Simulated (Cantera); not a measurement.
## Premixed flame

A freely propagating, adiabatic, planar premixed flame of CH3OH : O2 : N2 : H2O = 1 : 1.25 : 4.7 : 2 (molar parts), unburnt at 400 K and 1.48 atm; multicomponent transport, grid criteria slope 0.08 and curve 0.16, no radiation.

Computed with Cantera and GRI-Mech 3.0 (53 species, 325 reactions). GRI-Mech 3.0 was tuned for natural gas; its chemistry of methanol as a main component is partial and can be far from experiment. Burning velocities carry a grid error of a few per cent, more on coarse grids.

| z (mm) | T (K) | u (m/s) | x CH3OH | x O2 | x H2O | x O | x CH2O | x H2O2 |
|---|---|---|---|---|---|---|---|---|
| -1.01 | 400 | 0.380 | 0.111 | 0.139 | 0.223 | <1e-8 | 2.68e-7 | 3.50e-7 |
| -0.677 | 403 | 0.384 | 0.111 | 0.139 | 0.222 | <1e-8 | 4.54e-6 | 3.99e-6 |
| -0.507 | 416 | 0.398 | 0.110 | 0.137 | 0.223 | <1e-8 | 3.20e-5 | 1.98e-5 |
| -0.338 | 494 | 0.478 | 0.106 | 0.131 | 0.230 | <1e-8 | 0.000333 | 0.000127 |
| -0.169 | 828 | 0.827 | 0.0799 | 0.103 | 0.267 | <1e-8 | 0.00277 | 0.000651 |
| -0.0846 | 1139 | 1.17 | 0.0456 | 0.0733 | 0.304 | 6.64e-7 | 0.00607 | 0.00103 |
| 0 | 1475 | 1.55 | 0.00540 | 0.0383 | 0.348 | 0.000132 | 0.00393 | 0.000163 |
| 0.0846 | 1615 | 1.69 | 1.84e-5 | 0.0180 | 0.368 | 0.000661 | 4.26e-5 | 1.26e-6 |
| 0.169 | 1681 | 1.75 | 1.19e-7 | 0.00887 | 0.374 | 0.000710 | 7.29e-7 | 1.03e-6 |
| 0.338 | 1749 | 1.81 | <1e-8 | 0.00350 | 0.376 | 0.000481 | 1.06e-8 | 6.39e-7 |
| 0.677 | 1802 | 1.86 | <1e-8 | 0.00140 | 0.379 | 0.000218 | <1e-8 | 3.21e-7 |
| 1.35 | 1836 | 1.89 | <1e-8 | 0.000481 | 0.381 | 7.26e-5 | <1e-8 | 1.36e-7 |
| 2.71 | 1852 | 1.90 | <1e-8 | 0.000135 | 0.383 | 1.96e-5 | <1e-8 | 4.68e-8 |
x: mole fraction of selected species; z is measured from the peak of heat release.

The laminar burning velocity is 37.9 cm/s, the thermal thickness comes out as 0.338 mm and the peak x(O) is 0.000729. The peak x(CH2O) comes out as 0.00711 and the peak x(H2O2) is 0.00103. The grid points is 129.
